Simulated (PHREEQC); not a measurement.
PHREEQC input (ion-association model, phreeqc.dat):

```
SOLUTION 1
  temp 20
  units mmol/kgw
  pH 7 charge
  K 5.4
  Si 0.085
  C(4) 19
END
```

Output (species under 1e-08 mol/kgw left out):

```
Initial solution 1.

-----------------------------Solution composition------------------------------

	Elements           Molality       Moles

	C(4)              1.900e-02   1.900e-02
	K                 5.400e-03   5.400e-03
	Si                8.500e-05   8.500e-05

----------------------------Description of solution----------------------------

                                       pH  =   5.948      Charge balance
                                       pe  =   4.000
    Specific Conductance (µS/cm,  20°C)  = 536
                        Density (g/cm³)  =   0.99870
                               Volume (L)  =   1.00245
                        Activity of water  =   1.000
                 Ionic strength (mol/kgw)  =   5.401e-03
                       Mass of water (kg)  =   1.000e+00
                 Total alkalinity (eq/kg)  =   5.400e-03
                       Total CO2 (mol/kg)  =   1.900e-02
                       Temperature (°C)  =  20.00
                  Electrical balance (eq)  =   2.365e-17
 Percent error, 100*(Cat-|An|)/(Cat+|An|)  =   0.00
                               Iterations  =   7
                                  Total H  = 1.110182e+02
                                  Total O  = 5.554996e+01

----------------------------Distribution of species----------------------------

                                               Log       Log       Log    mole V
   Species          Molality    Activity  Molality  Activity     Gamma  cm³/mol

   H+              1.210e-06   1.128e-06    -5.917    -5.948    -0.031      0.00
   H2O             5.551e+01   9.996e-01     1.744    -0.000     0.000     18.05
C(4)          1.900e-02
   CO2             1.359e-02   1.361e-02    -1.867    -1.866     0.001     34.19
   HCO3-           5.401e-03   5.007e-03    -2.268    -2.300    -0.033     24.33
   (CO2)2          2.865e-06   2.869e-06    -5.543    -5.542     0.001     68.37
   CO3-2           2.531e-07   1.870e-07    -6.597    -6.728    -0.132     -5.59
K             5.400e-03
   K+              5.400e-03   4.991e-03    -2.268    -2.302    -0.034      8.87
Si            8.500e-05
   H4SiO4          8.499e-05   8.510e-05    -4.071    -4.070     0.001     52.53
   H3SiO4-         1.005e-08   9.295e-09    -7.998    -8.032    -0.034     27.87

------------------------------Saturation indices-------------------------------

  Phase               SI** log IAP   log K(293 K,   1 atm)

  Chalcedony       -0.46     -4.07   -3.61  SiO2
  CO2(g)           -0.46     -1.87   -1.41  CO2
  H2(g)           -19.94    -23.02   -3.09  H2
  H2O(g)           -1.63     -0.00    1.63  H2O
  O2(g)           -45.12    -47.97   -2.85  O2
  Quartz           -0.01     -4.07   -4.06  SiO2
  SiO2(a)          -1.32     -4.07   -2.75  SiO2

**For a gas, SI = log10(fugacity). Fugacity = pressure * phi / 1 atm.
  For ideal gases, phi = 1.
```

No solid was allowed to form. Rows of some solids may be left out of the saturation table. The pe isn't typed and stays at its default of 4, so the indices of metals, sulfur and redox gases mean little.
